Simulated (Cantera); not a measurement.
Mixture: C2H4 : O2 : N2 = 1 : 3.85 : 14.6 (molar parts), at 100000 Pa, adiabatic and at constant volume. Ignition delay is the time to a rise of 400 K.

Computed with Cantera and GRI-Mech 3.0 (53 species, 325 reactions). GRI-Mech 3.0 was tuned for natural gas; its chemistry of ethylene as a main component is partial and can be far from experiment.

Predict: delay at 1075 K; delay at 1150 K; delay at 1225 K; delay at 1300 K; delay at 1375 K; delay at 1450 K; apparent activation energy between 1300 and 1450 K.


```json
{
  "delay at 1075 K": "13.1 ms",
  "delay at 1150 K": "1.32 ms",
  "delay at 1225 K": "0.242 ms",
  "delay at 1300 K": "0.105 ms",
  "delay at 1375 K": "61.8 µs",
  "delay at 1450 K": "41.5 µs",
  "apparent activation energy between 1300 and 1450 K": "97 kJ/mol"
}
```
